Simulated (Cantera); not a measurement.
A perfectly stirred reactor is fed with C2H6 : O2 : N2 = 1 : 8.33 : 32.5 (molar parts), equivalence ratio 0.42, at 10.9 atm; it is adiabatic with a 673 K inlet, and is followed from long to short residence time, starting on the burning branch (τ in s: 0.25, 0.065, 0.017, 0.0043, 0.0011, 0.00029, 7.4e-05, 1.9e-05, 4.9e-06).

Detailed kinetics in Cantera: GRI-Mech 3.0 (53 species, 325 reactions).

Question: What does this change do: 0.53 parts H2O added?

Answer: 
```
quantity                                                                       before                                after
------------------------------------------------  -----------------------------------  -----------------------------------
blow-out, bracketed by the residence times tried  burning at 1.10 ms, out at 0.290 ms  burning at 1.10 ms, out at 0.290 ms
x(C2H6) at τ = 0.250 s                                                        4.96e-7                              5.19e-7
x(O2) at τ = 0.250 s                                                            0.114                                0.113
x(H2) at τ = 0.250 s                                                          1.81e-6                              1.90e-6
x(HCO) at τ = 0.250 s                                                        3.43e-10                             3.36e-10
x(NO) at τ = 0.250 s                                                          3.42e-6                              2.50e-6
x(C2H6) at τ = 1.10 ms                                                        3.44e-5                              4.00e-5
x(O2) at τ = 1.10 ms                                                            0.116                                0.115
x(H2) at τ = 1.10 ms                                                          7.73e-5                              8.85e-5
x(HCO) at τ = 1.10 ms                                                         8.82e-8                              8.70e-8
x(NO) at τ = 1.10 ms                                                          1.34e-6                              8.90e-7
```
